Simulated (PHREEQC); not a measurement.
PHREEQC input (ion-association model, phreeqc.dat):

```
SOLUTION 1
  temp 25
  units mmol/kgw
  pH 7 charge
  N(5) 30.2
  Pb 8.1
END
```

Output (species under 1e-10 mol/kgw left out):

```
Initial solution 1.

-----------------------------Solution composition------------------------------

	Elements           Molality       Moles

	N(5)              3.020e-02   3.020e-02
	Pb                8.100e-03   8.100e-03

----------------------------Description of solution----------------------------

                                       pH  =   1.916      Charge balance
                                       pe  =   4.000
    Specific Conductance (µS/cm,  25°C)  = 6904
                        Density (g/cm³)  =   0.99985
                               Volume (L)  =   1.00372
                        Activity of water  =   0.999
                 Ionic strength (mol/kgw)  =   3.549e-02
                       Mass of water (kg)  =   1.000e+00
                 Total alkalinity (eq/kg)  =  -1.400e-02
                       Temperature (°C)  =  25.00
                  Electrical balance (eq)  =   2.985e-12
 Percent error, 100*(Cat-|An|)/(Cat+|An|)  =   0.00
                               Iterations  =   9
                                  Total H  = 1.110264e+02
                                  Total O  = 5.559682e+01

----------------------------Distribution of species----------------------------

                                               Log       Log       Log    mole V
   Species          Molality    Activity  Molality  Activity     Gamma  cm³/mol

   H+              1.400e-02   1.215e-02    -1.854    -1.916    -0.062      0.00
   H2O             5.551e+01   9.991e-01     1.744    -0.000     0.000     18.07
N(5)          3.020e-02
   NO3-            2.879e-02   2.389e-02    -1.541    -1.622    -0.081     29.64
   PbNO3+          1.405e-03   1.181e-03    -2.852    -2.928    -0.075     (0)
Pb            8.100e-03
   Pb+2            6.695e-03   3.342e-03    -2.174    -2.476    -0.302    -15.10
   PbNO3+          1.405e-03   1.181e-03    -2.852    -2.928    -0.075     (0)
   PbOH+           6.378e-09   5.361e-09    -8.195    -8.271    -0.075     (0)
   Pb2OH+3         1.915e-09   4.012e-10    -8.718    -9.397    -0.679     (0)

------------------------------Saturation indices-------------------------------

  Phase               SI** log IAP   log K(298 K,   1 atm)

  H2(g)           -11.88    -14.98   -3.10  H2
  H2O(g)           -1.50     -0.00    1.50  H2O
  O2(g)           -59.53    -62.42   -2.89  O2
  Pb(OH)2          -6.80      1.35    8.15  Pb(OH)2

**For a gas, SI = log10(fugacity). Fugacity = pressure * phi / 1 atm.
  For ideal gases, phi = 1.
```

No solid was allowed to form. Rows of some solids may be left out of the saturation table. The pe isn't typed and stays at its default of 4, so the indices of metals, sulfur and redox gases mean little. The printed conductance leaves out ions that have no diffusion coefficient in the database.
